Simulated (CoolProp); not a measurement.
The numbers come from the reference Helmholtz-energy equation of state, Akasaka 2012 in CoolProp.

Problem. Give the vapour pressure (MPa), liquid density (kg/m³), vapour density (kg/m³), liquid cp (kJ/(kg K)) of saturated CF3OCH3 (HFE-143m) at 30.25 °C.

Solution. 
| T (°C) | p (MPa) | liquid density (kg/m³) | vapour density (kg/m³) | liquid cp (kJ/(kg K)) |
|---|---|---|---|---|
| 30.25 | 0.668 | 1070 | 32.0 | 1.50 |
